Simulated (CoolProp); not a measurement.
A single-stage vapour-compression cycle with the fluid: evaporating at 193.15 K (dew point), condensing at 226.15 K (bubble point), superheat 5 K, subcooling 8 K, compressor efficiency 0.75, no pressure losses. The same conditions are run with several fluids, on thermodynamics alone (safety and materials aside).

The numbers come from the reference Helmholtz-energy equation of state of each fluid (R13: Platzer 1990; CHF3 (R23): Penoncello 2003; R22: Kamei 1995; propane: Lemmon 2009; carbonyl sulfide: Lemmon 2006; nitrous oxide: Lemmon 2006) in CoolProp. The equations of Platzer and Polt are older, rougher fits.

| fluid | cooling COP | pressure ratio | discharge temperature (K) | refrigerating effect (kJ/kg) | volumetric capacity (kJ/m³) |
|---|---|---|---|---|---|
| R13 | 3.96 | 4.29 | 261.9 | 128 | 926 |
| CHF3 (R23) | 3.86 | 4.75 | 284.7 | 209 | 1050 |
| R22 | 3.92 | 7.24 | 299.9 | 233 | 128 |
| propane | 4.04 | 6.23 | 272.7 | 415 | 146 |
| carbonyl sulfide | 3.84 | 5.88 | 319.7 | 302 | 221 |
| nitrous oxide | 3.78 | 4.43 | 305.5 | 325 | 1470 |
